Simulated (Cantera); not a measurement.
Input: 1 mol Fe2O3, 0.068 mol SO2, 7.6 mol N2, 0.1 mol SO3.

Equilibrium computed with Cantera from the NASA thermochemical tables; the gas is ideal and each condensed phase is pure. Candidate condensed phases: Fe, FeO, FeS, FeSO4, FeS2, Fe2O3, Fe2(SO4)3, Fe3O4, S; 19 gas species. Mutual solubility and eutectic melting of coexisting phases are not modelled. The numbers say what is thermodynamically allowed, not how fast it happens.

What condenses at these points (T in K, P in Pa): (798, 21000); (948, 96000); (948, 45000); (1398, 4600); (1048, 96000); (1398, 1000); (1048, 4600); (798, 2000000)?


```
T (K)  P in Pa           condensed phases  Fe condensed (%)
-----  -------  -------------------------  ----------------
798      21000          Fe2O3 + Fe2(SO4)3             100.0
948      96000                      Fe2O3             100.0
948      45000                      Fe2O3             100.0
1398      4600              Fe2O3 + Fe3O4             100.0
1048     96000                      Fe2O3             100.0
1398      1000                      Fe3O4             100.0
1048      4600                      Fe2O3             100.0
798    2000000  FeSO4 + Fe2O3 + Fe2(SO4)3             100.0
```
